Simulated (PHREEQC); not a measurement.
Part of a PHREEQC output (ion-association model, wateq4f.dat) (species under 1e-09 mol/kgw left out):

```
Initial solution 1.

-----------------------------Solution composition------------------------------

	Elements           Molality       Moles

	As(5)             2.500e-04   2.500e-04
	Cl                6.100e-03   6.100e-03
	N(5)              9.400e-01   9.400e-01
	Pb                4.700e-01   4.700e-01

----------------------------Description of solution----------------------------

                                       pH  =   2.325      Charge balance
                                       pe  =   4.000
                        Activity of water  =   0.981
                 Ionic strength (mol/kgw)  =   7.565e-01
                       Mass of water (kg)  =   1.000e+00
                 Total alkalinity (eq/kg)  =  -6.350e-03
                       Temperature (°C)  =  10.00
                  Electrical balance (eq)  =   1.053e-15
 Percent error, 100*(Cat-|An|)/(Cat+|An|)  =   0.00
                               Iterations  =   9
                                  Total H  = 1.110193e+02
                                  Total O  = 5.832722e+01

----------------------------Distribution of species----------------------------

                                               Log       Log       Log    mole V
   Species          Molality    Activity  Molality  Activity     Gamma  cm³/mol

   H+              6.267e-03   4.734e-03    -2.203    -2.325    -0.122      0.00
   H2O             5.551e+01   9.814e-01     1.744    -0.008     0.000     18.02
As(5)         2.500e-04
   H2AsO4-         1.646e-04   1.252e-04    -3.784    -3.902    -0.119     (0)
   H3AsO4          8.544e-05   1.017e-04    -4.068    -3.993     0.076     (0)
   HAsO4-2         5.094e-09   1.709e-09    -8.293    -8.767    -0.474     (0)
Cl            6.100e-03
   PbCl+           3.093e-03   2.354e-03    -2.510    -2.628    -0.119     (0)
   Cl-             2.991e-03   1.862e-03    -2.524    -2.730    -0.206     (0)
   PbCl2           7.838e-06   9.329e-06    -5.106    -5.030     0.076     (0)
   PbCl3-          1.644e-08   1.251e-08    -7.784    -7.903    -0.119     (0)
N(5)          9.400e-01
   NO3-            6.132e-01   3.578e-01    -0.212    -0.446    -0.234     (0)
   PbNO3+          3.268e-01   2.487e-01    -0.486    -0.604    -0.119     (0)
Pb            4.700e-01
   PbNO3+          3.268e-01   2.487e-01    -0.486    -0.604    -0.119     (0)
   Pb+2            1.401e-01   4.699e-02    -0.854    -1.328    -0.474     (0)
   PbCl+           3.093e-03   2.354e-03    -2.510    -2.628    -0.119     (0)
   PbCl2           7.838e-06   9.329e-06    -5.106    -5.030     0.076     (0)
   Pb2OH+3         2.334e-06   1.998e-07    -5.632    -6.699    -1.067     (0)
   PbOH+           2.496e-07   1.900e-07    -6.603    -6.721    -0.119     (0)
   PbCl3-          1.644e-08   1.251e-08    -7.784    -7.903    -0.119     (0)

------------------------------Saturation indices-------------------------------

  Phase               SI** log IAP   log K(283 K,   1 atm)

  As2O5(cr)       -16.48     -7.96    8.52  As2O5
  Cotunnite        -1.80     -6.79   -4.99  PbCl2
  H2(g)           -12.65    -15.73   -3.08  H2
  H2O(g)           -1.93     -0.01    1.92  H2O
  Litharge        -10.04      3.31   13.36  PbO
  Massicot        -10.25      3.31   13.56  PbO
  Minium          -55.10     22.58   77.68  Pb3O4
  O2(g)           -63.27    -66.03   -2.77  O2
  Pb(OH)2          -5.39      3.31    8.69  Pb(OH)2
  Pb2O(OH)2       -19.58      6.62   26.20  PbO:Pb(OH)2
  Pb2O3           -41.77     19.27   61.04  Pb2O3
  Pb3(AsO4)2       -5.10    -40.51  -35.40  Pb3(AsO4)2
  PbMetal         -13.58     -9.33    4.25  Pb
  PbO:0.3H2O       -9.67      3.31   12.98  PbO:0.33H2O
  Plattnerite     -36.09     15.95   52.05  PbO2

**For a gas, SI = log10(fugacity). Fugacity = pressure * phi / 1 atm.
  For ideal gases, phi = 1.
```

Problem. What share of the Cl does its main species hold, and what mean charge does dissolved Cl carry?

Solution. PbCl+ holds 51 % of the Cl; over all its species the charge per Cl is 0.02.

Precipitation was switched off in this run. Ionic strength above about 0.7 mol/kgw puts this run outside the model's range. Away from 25 °C the constants follow the database's enthalpies or fits; those with neither stay at their 25 °C values. The database has no arsenate complexes of Pb. Rows of some solids may be left out of the saturation table. The pe isn't typed and stays at its default of 4, so the indices of metals, sulfur and redox gases mean little. Solids whose constants lack an enthalpy keep their 25 °C log K in the table.
